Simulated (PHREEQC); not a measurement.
2.2 g of hydrous ferric oxide (600 m²/g; 0.2 weak and 0.005 strong sites per Fe, Dzombak-Morel constants, diffuse double layer) in 1 kg of water with 0.05 mol/kgw of an inert sodium salt and 0.0008 mol/kgw CaCl2, 0.0034 mol/kgw SrCl2 and 0.00032 mol/kgw NaF, at 25 °C; the pH is set by adding NaOH or the inert anion's acid. Oxygen alone is held at its pressure in air (log pO2 = -0.68). No CO2 enters from the air. Nothing may precipitate in this run.

Base run: PHREEQC, ion-association model, wateq4f.dat. Each further column changes one thing. The table gives F sorbed (%).

```csv
pH,base,no electrostatic term (-no_edl),background salt from 0.05 to 0.005 mol/kgw,oxide from 2.2 to 11 g/kgw,0.02 mol/kgw CdCl2 added
4,97.1,8.1,98.8,99.4,95.6
5.33,92.1,9.0,95.5,98.5,90.0
6.67,64.1,9.8,70.9,90.9,69.8
8,16.5,11.0,18.8,49.6,27.3
9.33,2.4,3.2,2.8,8.2,2.1
10.67,0.1,0.2,0.2,0.7,0.1
12,0.0,0.0,0.0,0.0,0.0
```

 In at least one series the solution becomes supersaturated in solids that the run did not let form, among them Cd(OH)2, CdOHCl.
